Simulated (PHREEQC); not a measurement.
PHREEQC input (ion-association model, phreeqc.dat):

```
SOLUTION 1
  temp 25
  units mol/kgw
  pH 7 charge
  Na 0.21022
  Al 0.00022
END
```

Output:

```
Initial solution 1.

-----------------------------Solution composition------------------------------

	Elements           Molality       Moles

	Al                2.200e-04   2.200e-04
	Na                2.102e-01   2.102e-01

----------------------------Description of solution----------------------------

                                       pH  =  13.167      Charge balance
                                       pe  =   4.000
    Specific Conductance (µS/cm,  25°C)  = 40860
                        Density (g/cm³)  =   1.00637
                               Volume (L)  =   1.00204
                        Activity of water  =   0.993
                 Ionic strength (mol/kgw)  =   2.102e-01
                       Mass of water (kg)  =   1.000e+00
                 Total alkalinity (eq/kg)  =   2.109e-01
                       Temperature (°C)  =  25.00
                  Electrical balance (eq)  =  -1.970e-13
 Percent error, 100*(Cat-|An|)/(Cat+|An|)  =  -0.00
                               Iterations  =  14
                                  Total H  = 1.112233e+02
                                  Total O  = 5.571710e+01

----------------------------Distribution of species----------------------------

                                               Log       Log       Log    mole V
   Species          Molality    Activity  Molality  Activity     Gamma  cm³/mol

   OH-             2.100e-01   1.476e-01    -0.678    -0.831    -0.153     -3.48
   H+              8.557e-14   6.808e-14   -13.068   -13.167    -0.099      0.00
   H2O             5.551e+01   9.929e-01     1.744    -0.003     0.000     18.07
Al            2.200e-04
   Al(OH)4-        2.200e-04   1.596e-04    -3.658    -3.797    -0.139     (0)
   Al(OH)3         5.533e-12   5.807e-12   -11.257   -11.236     0.021     (0)
   Al(OH)2+        3.637e-18   2.703e-18   -17.439   -17.568    -0.129     (0)
   AlOH+2          7.755e-26   2.365e-26   -25.110   -25.626    -0.516    -26.92
   Al+3            1.277e-33   1.632e-34   -32.894   -33.787    -0.893    -40.80
H(0)          6.253e-38
   H2              3.126e-38   3.282e-38   -37.505   -37.484     0.021     28.61
Na            2.102e-01
   Na+             2.102e-01   1.567e-01    -0.677    -0.805    -0.128     -0.92
   NaOH            2.204e-12   2.313e-12   -11.657   -11.636     0.021     (0)
O(0)          7.271e-18
   O2              3.636e-18   3.816e-18   -17.439   -17.418     0.021     30.40

------------------------------Saturation indices-------------------------------

  Phase               SI** log IAP   log K(298 K,   1 atm)

  Al(OH)3(a)       -5.10      5.70   10.80  Al(OH)3
  Gibbsite         -2.41      5.70    8.11  Al(OH)3
  H2(g)           -34.38    -37.48   -3.10  H2
  H2O(g)           -1.51     -0.00    1.50  H2O
  O2(g)           -14.53    -17.42   -2.89  O2

**For a gas, SI = log10(fugacity). Fugacity = pressure * phi / 1 atm.
  For ideal gases, phi = 1.
```

This is a speciation only: nothing precipitates in the calculation. Rows of some solids may be left out of the saturation table. The pe isn't typed and stays at its default of 4, so the indices of metals, sulfur and redox gases mean little.
